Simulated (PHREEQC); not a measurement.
NaOH is added in steps, without added water, to 1 kg of water holding 13 mmol/kgw CdCl2 and 0.059 mmol/kgw NaCl, at 20 °C. Oxygen alone is held at its pressure in air (log pO2 = -0.68). The system is closed to CO2. No solid was allowed to form.

Base run: PHREEQC, ion-association model, wateq4f.dat. Each further column changes one thing. The table gives Cd+2 (mol/kgw).

```csv
NaOH added (mol),base,temperature from 20 to 30 °C,NaCl from 5.9e-05 to 0.00059 mol/kgw,solids may form
0,0.00640,0.00633,0.00634,0.00640
0.0045,0.00433,0.00424,0.00428,0.00433
0.009,0.00237,0.00224,0.00233,0.00285
0.0135,0.000903,0.000757,0.000884,0.00219
0.018,0.000242,0.000206,0.000236,0.00170
0.0225,5.99e-5,6.88e-5,5.87e-5,0.000718
0.027,1.73e-5,2.91e-5,1.71e-5,5.28e-9
```

In at least one series the solution becomes supersaturated in solids that the run did not let form, among them Cd(OH)2, CdOHCl.  Solids allowed in the column 'solids may form': Cd(OH)2, CdOHCl, Halite.
